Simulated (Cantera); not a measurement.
Charge: 1 mol SiC, 0.31 mol CO₂, 9.9 mol N₂, equilibrated at 1598.15 K and 1330 Pa.

These are equilibrium values from Cantera (NASA tables, ideal gas, pure condensed phases), not measurements of a reactor. Candidate condensed phases: C, Si, SiC, SiO₂, Si₂N₂O, Si₃N₄; 34 gas species. Mutual solubility and eutectic melting of coexisting phases are not modelled. The numbers say what is thermodynamically allowed, not how fast it happens.

Base state: N₂ 0.950, CO 0.0498, SiO 0.000633 (mole fractions); condensed: SiC(s) + Si₂N₂O(s).

Question: What changes in the equilibrium state with this change: SiC replaced by Si₃N₄?

Answer: 
| species | before | after |
|---|---|---|
| N₂ | 0.950 | 0.999 |
| CO | 0.0498 | 0.00106 |
| SiO | 0.000633 | 0.000169 |
| SiC(s), mol | 0.796 | 0.299 |
| Si₂N₂O(s), mol | 0.0990 | 0.607 |
| Si₃N₄(s), mol | 0 | 0.495 |

Question: What changes in the equilibrium state with this change: temperature from 1598.15 K to 1700 K?

Answer: 
```csv
species,before,after
N₂,0.950,0.946
CO,0.0498,0.0475
SiO,0.000633,0.00660
"SiC(s), mol",0.796,0.816
"Si₂N₂O(s), mol",0.0990,0.0575
```
